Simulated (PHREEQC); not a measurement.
Solution (25 °C): 13 mmol/kgw CaSO4 and 7.4 mmol/kgw Na2HPO4. Closed to the air; pH follows from the charge balance.

All values are PHREEQC results (ion-association model, wateq4f.dat), not measurements.

Give the saturation index SI = log(IAP/K) of Mirabilite (Na2SO4:10H2O), Gypsum (CaSO4:2H2O), Hydroxyapatite (Ca5(PO4)3OH), before anything precipitates. Which could form?

Mirabilite -5.08; Gypsum -0.25; Hydroxyapatite +13.83. Supersaturated: Hydroxyapatite. (pH 7.81.)

H3PO4, which wateq4f.dat lacks, is added to it with the constant of phreeqc.dat.

A positive SI says that a solid can form, not how fast.
